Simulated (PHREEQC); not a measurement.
Part of a PHREEQC output (ion-association model, wateq4f.dat) (species under 1e-09 mol/kgw left out):

```
Initial solution 1.

-----------------------------Solution composition------------------------------

	Elements           Molality       Moles

	Cl                1.980e-05   1.980e-05
	Mg                9.900e-06   9.900e-06
	S(6)              1.705e-02   1.705e-02
	Zn                4.900e-05   4.900e-05

----------------------------Description of solution----------------------------

                                       pH  =   1.671      Charge balance
                                       pe  =   4.000
                        Activity of water  =   0.999
                 Ionic strength (mol/kgw)  =   3.207e-02
                       Mass of water (kg)  =   1.000e+00
                 Total alkalinity (eq/kg)  =  -3.400e-02
                       Temperature (°C)  =  25.00
                  Electrical balance (eq)  =  -6.769e-13
 Percent error, 100*(Cat-|An|)/(Cat+|An|)  =  -0.00
                               Iterations  =   9
                                  Total H  = 1.110464e+02
                                  Total O  = 5.557441e+01

----------------------------Distribution of species----------------------------

                                               Log       Log       Log    mole V
   Species          Molality    Activity  Molality  Activity     Gamma  cm³/mol

   H+              2.446e-02   2.132e-02    -1.612    -1.671    -0.060      0.00
   H2O             5.551e+01   9.993e-01     1.744    -0.000     0.000     18.07
Cl            1.980e-05
   Cl-             1.980e-05   1.665e-05    -4.703    -4.779    -0.075     (0)
Mg            9.900e-06
   Mg+2            6.655e-06   3.577e-06    -5.177    -5.446    -0.270     (0)
   MgSO4           3.245e-06   3.269e-06    -5.489    -5.486     0.003     (0)
S(6)          1.705e-02
   HSO4-           9.540e-03   8.078e-03    -2.020    -2.093    -0.072     (0)
   SO4-2           7.488e-03   3.898e-03    -2.126    -2.409    -0.284     (0)
   ZnSO4           1.573e-05   1.584e-05    -4.803    -4.800     0.003     (0)
   MgSO4           3.245e-06   3.269e-06    -5.489    -5.486     0.003     (0)
   Zn(SO4)2-2      9.793e-07   5.020e-07    -6.009    -6.299    -0.290     (0)
Zn            4.900e-05
   Zn+2            3.229e-05   1.734e-05    -4.491    -4.761    -0.270     (0)
   ZnSO4           1.573e-05   1.584e-05    -4.803    -4.800     0.003     (0)
   Zn(SO4)2-2      9.793e-07   5.020e-07    -6.009    -6.299    -0.290     (0)

------------------------------Saturation indices-------------------------------

  Phase               SI** log IAP   log K(298 K,   1 atm)

  Bianchite        -5.41     -7.17   -1.76  ZnSO4:6H2O
  Brucite         -18.94     -2.10   16.84  Mg(OH)2
  Epsomite         -5.72     -7.86   -2.14  MgSO4:7H2O
  Goslarite        -5.21     -7.17   -1.96  ZnSO4:7H2O
  H2(g)           -11.34    -14.49   -3.15  H2
  H2O(g)           -1.51     -0.00    1.51  H2O
  O2(g)           -60.50    -63.40   -2.89  O2
  Zincite(c)      -12.56     -1.42   11.14  ZnO
  Zincosite       -10.18     -7.17    3.01  ZnSO4
  Zn(OH)2-a       -13.87     -1.42   12.45  Zn(OH)2
  Zn(OH)2-b       -13.17     -1.42   11.75  Zn(OH)2
  Zn(OH)2-c       -13.62     -1.42   12.20  Zn(OH)2
  Zn(OH)2-e       -12.92     -1.42   11.50  Zn(OH)2
  Zn(OH)2-g       -13.13     -1.42   11.71  Zn(OH)2
  Zn2(OH)2SO4     -16.09     -8.59    7.50  Zn2(OH)2SO4
  Zn2(OH)3Cl      -24.49     -9.29   15.20  Zn2(OH)3Cl
  Zn3O(SO4)2      -34.78    -15.76   19.02  ZnO:2ZnSO4
  Zn4(OH)6SO4     -39.83    -11.43   28.40  Zn4(OH)6SO4
  Zn5(OH)8Cl2     -58.49    -19.99   38.50  Zn5(OH)8Cl2
  ZnCl2           -21.35    -14.32    7.03  ZnCl2
  ZnMetal         -38.52    -12.76   25.76  Zn
  ZnO(a)          -12.73     -1.42   11.31  ZnO
  ZnSO4:H2O        -6.60     -7.17   -0.57  ZnSO4:H2O

**For a gas, SI = log10(fugacity). Fugacity = pressure * phi / 1 atm.
  For ideal gases, phi = 1.
```

Q: What share of the S does its main species hold, and what mean charge does dissolved S carry?

A: HSO4- holds 56 % of the S; over all its species the charge per S is -1.44.

No solid was allowed to form. Complexes and solids missing from the database can't appear. Rows of some solids may be left out of the saturation table. The pe isn't typed and stays at its default of 4, so the indices of metals, sulfur and redox gases mean little.
